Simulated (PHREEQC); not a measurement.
Dissolve 0.001 mol/kgw ZnSO4, 0.0001 mol/kgw MgSO4, 0.0082 mol/kgw HCl and 0.039 mol/kgw NaCl at 25 °C. Closed to the air; pH follows from the charge balance.

The numbers come from PHREEQC with the ion-association model, wateq4f.dat.

Question: Give the saturation index SI = log(IAP/K) of Goslarite (ZnSO4:7H2O), Mirabilite (Na2SO4:10H2O), Halite (NaCl), Epsomite (MgSO4:7H2O), before anything precipitates. Which could form?

Answer: Goslarite -4.88; Mirabilite -5.36; Halite -4.49; Epsomite -5.67. All of them are undersaturated. (pH 2.17.)

A positive SI says that a solid can form, not how fast.
